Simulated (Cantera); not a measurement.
Source: NASA polynomial tables (part measured, part estimated), evaluated in Cantera. Values are per mole of reaction as written; species without (g) are pure solids or liquids, kept so even where they would boil at 1 bar. VO: taken at fixed stoichiometry.

Question: Between 1948 and 2198 K, where is each reaction favourable under standard conditions?
- VO2(g) + VO = V2O3
- 3 V2O4 + N2O(g) = 2 NO2(g) + 3 V2O3

Answer: 
- VO2(g) + VO = V2O3: ΔG° is -195 kJ at 1948 K and -152 kJ at 2198 K; it stays negative (K > 1). ΔH° is -556 kJ and ΔS° -184 J/K at 2198 K.
- 3 V2O4 + N2O(g) = 2 NO2(g) + 3 V2O3: ΔG° is 316 kJ at 1948 K and 330 kJ at 2198 K; it stays positive (K < 1). ΔH° is 204 kJ and ΔS° -57 J/K at 2198 K.
